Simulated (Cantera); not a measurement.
An adiabatic, constant-volume homogeneous reactor starts with C₂H₄ : O₂ : N₂ = 1 : 9.09 : 34.2 (molar parts), at 1625 K and 19.7 atm. Integrator tolerance rtol = 1e-08.

Model: GRI-Mech 3.0 (53 species, 325 reactions), integrated in Cantera. GRI-Mech 3.0 was tuned for natural gas; its chemistry of ethylene as a main component is partial and can be far from experiment. The pressure lies above the range GRI-Mech 3.0 was tuned for (to about 10 atm).

Problem. What does this change do: pressure from 19.7 atm to 10.9 atm?

Solution. 
| quantity | before | after |
|---|---|---|
| time of steepest temperature rise | 2.76 µs | 3.90 µs |
| temperature at 0.400 s | 2533 K | 2525 K |
| equilibrium temperature | 2533 K | 2525 K |
| x(C₂H₄) at 0.400 s | <1e-12 (gas-phase equilibrium <1e-12) | <1e-12 (gas-phase equilibrium <1e-12) |
| x(O₂) at 0.400 s | 0.127 (gas-phase equilibrium 0.127) | 0.127 (gas-phase equilibrium 0.127) |
| x(CH₄) at 0.400 s | <1e-12 (gas-phase equilibrium <1e-12) | <1e-12 (gas-phase equilibrium <1e-12) |
| x(C₂H) at 0.400 s | <1e-12 (gas-phase equilibrium <1e-12) | <1e-12 (gas-phase equilibrium <1e-12) |
| x(CH₃) at 0.400 s | <1e-12 (gas-phase equilibrium <1e-12) | <1e-12 (gas-phase equilibrium <1e-12) |
| x(CH₂CO) at 0.400 s | <1e-12 (gas-phase equilibrium <1e-12) | <1e-12 (gas-phase equilibrium <1e-12) |
| x(CO) at 0.400 s | 0.000974 (gas-phase equilibrium 0.000974) | 0.00126 (gas-phase equilibrium 0.00126) |

Problem. What does this change do: pressure from 19.7 atm to 0.336 atm?

Solution. 
```
quantity                                                              before                                    after
---------------------------------  -----------------------------------------  ---------------------------------------
time of steepest temperature rise                                    2.76 µs                                  85.8 µs
temperature at 0.400 s                                                2533 K                                   2443 K
equilibrium temperature                                               2533 K                                   2443 K
x(C₂H₄) at 0.400 s                     <1e-12 (gas-phase equilibrium <1e-12)    <1e-12 (gas-phase equilibrium <1e-12)
x(O₂) at 0.400 s                         0.127 (gas-phase equilibrium 0.127)      0.126 (gas-phase equilibrium 0.126)
x(CH₄) at 0.400 s                      <1e-12 (gas-phase equilibrium <1e-12)    <1e-12 (gas-phase equilibrium <1e-12)
x(C₂H) at 0.400 s                      <1e-12 (gas-phase equilibrium <1e-12)    <1e-12 (gas-phase equilibrium <1e-12)
x(CH₃) at 0.400 s                      <1e-12 (gas-phase equilibrium <1e-12)    <1e-12 (gas-phase equilibrium <1e-12)
x(CH₂CO) at 0.400 s                    <1e-12 (gas-phase equilibrium <1e-12)    <1e-12 (gas-phase equilibrium <1e-12)
x(CO) at 0.400 s                   0.000974 (gas-phase equilibrium 0.000974)  0.00432 (gas-phase equilibrium 0.00432)
```
